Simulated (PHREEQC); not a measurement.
# City or well water: speciation

Model water analysis in mg/L, 10 °C, pH 7.45, pe -1.5: Na 15.8; K 1.71; Ca 6.53; Mg 37; Cl 41; S(6) as SO4 14.4; Alkalinity as HCO3 96.5; Zn 0.921; Si as SiO2 0.739; Sr 0.393; B 0.0275; Ba 1.64; Mn(2) 0.0243.

Valence states are taken as typed.

The numbers come from PHREEQC with the ion-association model, phreeqc.dat.

```
Quantity                       Result
--------------------  ---------------
ionic strength        0.00534 mol/kgw
specific conductance        249 µS/cm
charge-balance error           15.9 %
```

```json
[
 {"species": "HCO3-", "molality": "0.00155", "activity": "0.00144", "log γ": "-0.032"},
 {"species": "Mg+2", "molality": "0.00148", "activity": "0.00111", "log γ": "-0.128"},
 {"species": "Cl-", "molality": "0.00116", "activity": "0.00107", "log γ": "-0.033"},
 {"species": "Na+", "molality": "0.000687", "activity": "0.000637", "log γ": "-0.033"},
 {"species": "Ca+2", "molality": "0.000159", "activity": "0.000118", "log γ": "-0.129"},
 {"species": "CO2", "molality": "0.000148", "activity": "0.000148", "log γ": "0.001"}
]
```

This is a speciation only: nothing precipitates in the calculation. Saturation is exceeded, for instance for Barite; the values hold only as long as no solid forms. Complexes and solids missing from the database can't appear. Away from 25 °C the constants follow the database's enthalpies or fits; those with neither stay at their 25 °C values. The database's zinc carbonate complexes are estimates, stronger than later reviews accept.
